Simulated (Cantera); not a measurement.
Charge: 1 mol Si, a varied amount of H2O, 1.7 mol H2, equilibrated at 750 Torr.

Cantera equilibrium calculation (NASA polynomials, part measured and part estimated; ideal gas, pure solids and liquids). Candidate condensed phases: H2O, Si, SiO2; 18 gas species. Each liquid is taken as pure. Mutual solubility and eutectic melting of coexisting phases are not modelled. The tables hold silica as quartz up to 1696 K and as liquid above; real silica turns to tridymite and cristobalite and melts near 1996 K. Gases not in the tables: Si(OH)4. Equilibrium is a limit: real reactors are often held back by kinetics, nucleation or transport.

**Question.** What condenses at these points (T in °C, n(H2O) in mol): (1627, 4.6); (1027, 1.4); (1702, 3.6); (1102, 1.4); (1702, 0.41); (1402, 0.66)?

**Answer.** 
| T (°C) | n(H2O) in mol | condensed phases | Si condensed (%) |
|---|---|---|---|
| 1627 | 4.6 | SiO2 | 100.0 |
| 1027 | 1.4 | Si + SiO2 | 100.0 |
| 1702 | 3.6 | SiO2 | 99.9 |
| 1102 | 1.4 | Si + SiO2 | 100.0 |
| 1702 | 0.41 | Si | 59.0 |
| 1402 | 0.66 | Si + SiO2 | 97.9 |
